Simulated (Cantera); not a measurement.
Cantera run:

```python
import numpy as np
import cantera as ct

gas_names = """
    C CCL CCL2 CCL3 CCL4 CH CHCL CHCL3 CH2 CH2CL2 CH3 CH3CL CH4 C2 C2CL2 C2CL4 C2CL6 C2H C2HCL
    C2H2,acetylene C2H2,vinylidene C2H3,vinyl C2H4 C2H5 C2H6 C3 C3H3,propargyl C3H4,allene C3H4,propyne
    C3H4,cyclo- C3H5,allyl C3H6,propylene C3H6,cyclo- C3H7,n-propyl C3H7,i-propyl C3H8 C4 C4H2
    C4H4,1,3-cyclo- C4H6,butadiene C4H6,2-butyne C4H6,cyclo- C4H8,1-butene C4H8,cis2-buten
    C4H8,tr2-butene C4H8,isobutene C4H8,cyclo- C4H9,n-butyl C4H9,i-butyl C4H9,s-butyl C4H9,t-butyl
    C4H10,isobutane C4H10,n-butane C5 C5H6,1,3cyclo- C5H8,cyclo- C5H10,1-pentene C5H10,cyclo-
    C5H11,pentyl C5H11,t-pentyl C5H12,n-pentane C5H12,i-pentane CH3C(CH3)2CH3 C6H2 C6H5,phenyl C6H6
    C6H10,cyclo- C6H12,1-hexene C6H12,cyclo- C6H13,n-hexyl C7H7,benzyl C7H8 C7H14,1-heptene
    C7H15,n-heptyl C7H16,n-heptane C8H8,styrene C8H10,ethylbenz C8H16,1-octene C8H17,n-octyl
    C8H18,isooctane C8H18,n-octane C9H19,n-nonyl C10H8,naphthale C10H21,n-decyl C12H9,o-bipheny
    C12H10,bipheny CL CL2 H HCL H2
""".split()
cond_names = """
    C(gr) C6H6(L) C7H8(L) C8H18(L),n-octa
""".split()


def load(file, names, dense=False):
    # The tables refer to 1 bar. Condensed volumes are neglected.
    table = {s.name: s for s in ct.Species.list_from_file(file)}
    out = []
    for n in names:
        d = dict(table[n].input_data)
        d["thermo"] = dict(d["thermo"], **{"reference-pressure": 1e5})
        if dense:
            d["equation-of-state"] = {"model": "constant-volume", "density": "1e6 g/cm^3"}
        out.append(ct.Species.from_dict(d))
    return out


gas = ct.Solution(thermo="ideal-gas", species=load("nasa_gas.yaml", gas_names))
cond = {s.name: ct.Solution(thermo="fixed-stoichiometry", species=[s], name=s.name)
        for s in load("nasa_condensed.yaml", cond_names, dense=True)}
atoms = {
    'CCl4': {'C': 1, 'CL': 4},
    'H2': {'H': 2},
}
top_T = {'C(gr)': 4500}  # K; cautious upper limits of use, not melting points


def equilibrate(T, P, feed):
    n = {}
    for name, mol in feed.items():
        for a, k in atoms[name].items():
            n[a] = n.get(a, 0.0) + k * mol
    gas.TPX = T, P, n
    mass = sum(n.values()) * gas.mean_molecular_weight
    gas.equilibrate("TP")
    valid = [c for c in cond.values() if c.min_temp <= T <= top_T.get(c.name, c.max_temp)]
    mix = ct.Mixture([(gas, mass / gas.mean_molecular_weight)] + [(c, 0.0) for c in valid])
    mix.T, mix.P = T, P
    mix.equilibrate("TP", solver="vcs", rtol=1e-11, max_steps=5000)
    return mix


results = []
feed = {'CCl4': 1, 'H2': 8.5}  # mol
T = 2223  # K
for P in [1, 4.2, 18, 75, 320, 1300, 5600, 24000, 100000]:
    mix = equilibrate(T, P, feed)
    results.append((T, P, feed, dict(zip(mix.species_names, mix.species_moles))))
    x = sorted(zip(gas.X, gas.species_names), reverse=True)
    print(f"T = {T:g} K  P = {P:g} Pa  gas = {mix.phase_moles(0):.4g} mol")
    print("   x: " + "  ".join(f"{s} {v:.3e}" for v, s in x if v > 0.001))
    print("   condensed (mol): " + ("  ".join(f"{mix.phase(i).name} {mix.phase_moles(i):.4g}"
          for i in range(1, mix.n_phases) if mix.phase_moles(i) > 1e-12) or "none"))
```

Output:

```
T = 2223 K  P = 1 Pa  gas = 18.27 mol
   x: H 6.705e-01  CL 1.787e-01  H2 1.095e-01  HCL 4.023e-02
   condensed (mol): C(gr) 0.9593
T = 2223 K  P = 4.2 Pa  gas = 15.5 mol
   x: H 4.926e-01  H2 2.484e-01  CL 1.523e-01  HCL 1.058e-01
   condensed (mol): C(gr) 0.9705
T = 2223 K  P = 18 Pa  gas = 13.19 mol
   x: H2 3.953e-01  H 3.002e-01  HCL 1.955e-01  CL 1.077e-01  C2H2,acetylene 1.147e-03
   condensed (mol): C(gr) 0.9676
T = 2223 K  P = 75 Pa  gas = 11.87 mol
   x: H2 4.966e-01  HCL 2.716e-01  H 1.648e-01  CL 6.544e-02  C2H2,acetylene 1.441e-03
   condensed (mol): C(gr) 0.9649
T = 2223 K  P = 320 Pa  gas = 11.17 mol
   x: H2 5.559e-01  HCL 3.225e-01  H 8.443e-02  CL 3.556e-02  C2H2,acetylene 1.613e-03
   condensed (mol): C(gr) 0.9635
T = 2223 K  P = 1300 Pa  gas = 10.83 mol
   x: H2 5.861e-01  HCL 3.505e-01  H 4.301e-02  CL 1.867e-02  C2H2,acetylene 1.701e-03
   condensed (mol): C(gr) 0.9627
T = 2223 K  P = 5600 Pa  gas = 10.66 mol
   x: H2 6.020e-01  HCL 3.659e-01  H 2.100e-02  CL 9.266e-03  C2H2,acetylene 1.747e-03
   condensed (mol): C(gr) 0.9623
T = 2223 K  P = 24000 Pa  gas = 10.58 mol
   x: H2 6.098e-01  HCL 3.736e-01  H 1.021e-02  CL 4.541e-03  C2H2,acetylene 1.770e-03
   condensed (mol): C(gr) 0.9619
T = 2223 K  P = 100000 Pa  gas = 10.54 mol
   x: H2 6.135e-01  HCL 3.774e-01  H 5.017e-03  CL 2.240e-03  C2H2,acetylene 1.780e-03
   condensed (mol): C(gr) 0.961
```

These are equilibrium values from Cantera (NASA tables, ideal gas, pure condensed phases), not measurements of a reactor.
